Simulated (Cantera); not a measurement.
A perfectly stirred reactor is fed with CH4 : H2O = 1 : 4.5 (molar parts), at 0.570 bar; it is held at 2050 K, and followed from long to short residence time.

Cantera simulation using GRI-Mech 3.0 (53 species, 325 reactions); the numbers are that mechanism's predictions, not measurements.

Task: What does this change do: pressure from 0.570 bar to 19.0 bar?

Result: 
```csv
quantity,before,after
x(CH4) at τ = 8.40 s,3.77e-5,2.12e-5
x(H2O) at τ = 8.40 s,0.442,0.443
x(CH2O) at τ = 8.40 s,4.97e-8,3.63e-7
x(CH3) at τ = 8.40 s,3.35e-6,3.33e-7
x(H2O2) at τ = 8.40 s,4.08e-10,4.23e-10
x(CH4) at τ = 58.0 ms,0.00424,0.00257
x(H2O) at τ = 58.0 ms,0.455,0.448
x(CH2O) at τ = 58.0 ms,4.42e-6,1.18e-6
x(CH3) at τ = 58.0 ms,0.000360,4.02e-5
x(H2O2) at τ = 58.0 ms,3.97e-10,4.30e-10
```
The pressure lies above the range GRI-Mech 3.0 was tuned for (to about 10 atm).

Task: What does this change do: temperature 2050 to 1750 K?

Result: 
```json
[
 {"quantity": "x(CH4) at τ = 8.40 s", "before": "3.77e-5", "after": "0.00391"},
 {"quantity": "x(H2O) at τ = 8.40 s", "before": "0.442", "after": "0.447"},
 {"quantity": "x(CH2O) at τ = 8.40 s", "before": "4.97e-8", "after": "3.20e-7"},
 {"quantity": "x(CH3) at τ = 8.40 s", "before": "3.35e-6", "after": "3.72e-5"},
 {"quantity": "x(H2O2) at τ = 8.40 s", "before": "4.08e-10", "after": "1.12e-11"},
 {"quantity": "x(CH4) at τ = 58.0 ms", "before": "0.00424", "after": "0.0430"},
 {"quantity": "x(H2O) at τ = 58.0 ms", "before": "0.455", "after": "0.636"},
 {"quantity": "x(CH2O) at τ = 58.0 ms", "before": "4.42e-6", "after": "9.08e-6"},
 {"quantity": "x(CH3) at τ = 58.0 ms", "before": "0.000360", "after": "0.000501"},
 {"quantity": "x(H2O2) at τ = 58.0 ms", "before": "3.97e-10", "after": "3.41e-11"}
]
```

Task: What does this change do: temperature 2050 to 1275 K?

Result: 
| quantity | before | after |
|---|---|---|
| x(CH4) at τ = 8.40 s | 3.77e-5 | 0.172 |
| x(H2O) at τ = 8.40 s | 0.442 | 0.812 |
| x(CH2O) at τ = 8.40 s | 4.97e-8 | 8.03e-7 |
| x(CH3) at τ = 8.40 s | 3.35e-6 | 7.67e-6 |
| x(H2O2) at τ = 8.40 s | 4.08e-10 | <1e-12 |
| x(CH4) at τ = 58.0 ms | 0.00424 | 0.182 |
| x(H2O) at τ = 58.0 ms | 0.455 | 0.818 |
| x(CH2O) at τ = 58.0 ms | 4.42e-6 | 3.36e-8 |
| x(CH3) at τ = 58.0 ms | 0.000360 | 4.60e-6 |
| x(H2O2) at τ = 58.0 ms | 3.97e-10 | <1e-12 |
